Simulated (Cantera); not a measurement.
Mixture: C2H4 : O2 : N2 = 1 : 1.5 : 5.64 (molar parts), equivalence ratio 2.0, at 740000 Pa, adiabatic and at constant pressure. Ignition delay is the time to a rise of 400 K.

Detailed kinetics in Cantera: GRI-Mech 3.0 (53 species, 325 reactions). GRI-Mech 3.0 was tuned for natural gas; its chemistry of ethylene as a main component is partial and can be far from experiment.

Q: Predict: delay at 1050 K; delay at 1150 K; delay at 1250 K; delay at 1350 K; apparent activation energy between 1300 and 1400 K.

A: 
```json
{
  "delay at 1050 K": "34.2 ms",
  "delay at 1150 K": "3.30 ms",
  "delay at 1250 K": "0.257 ms",
  "delay at 1350 K": "32.7 µs",
  "apparent activation energy between 1300 and 1400 K": "260 kJ/mol"
}
```
